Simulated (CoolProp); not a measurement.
The fluid at 293.15 K and 3.98 MPa is throttled through a valve to 0.922 MPa with no heat exchange. The same conditions are run with several fluids, on thermodynamics alone (safety and materials aside).

Computed with CoolProp (reference Helmholtz-energy equation of state of each fluid (toluene: Lemmon 2006; cyclopentane: Gedanitz 2015; n-dodecane: Lemmon 2004; sulfur hexafluoride: Guder 2009; p-xylene: Zhou 2012)).

| fluid | temperature change (K) | final phase | final density (kg/m³) |
|---|---|---|---|
| toluene | +1.4 | liquid | 866 |
| cyclopentane | +1.4 | liquid | 745 |
| n-dodecane | +1.3 | liquid | 749 |
| sulfur hexafluoride | -30.6 | two-phase, vapour fraction 0.343 | 203 |
| p-xylene | +1.5 | liquid | 860 |
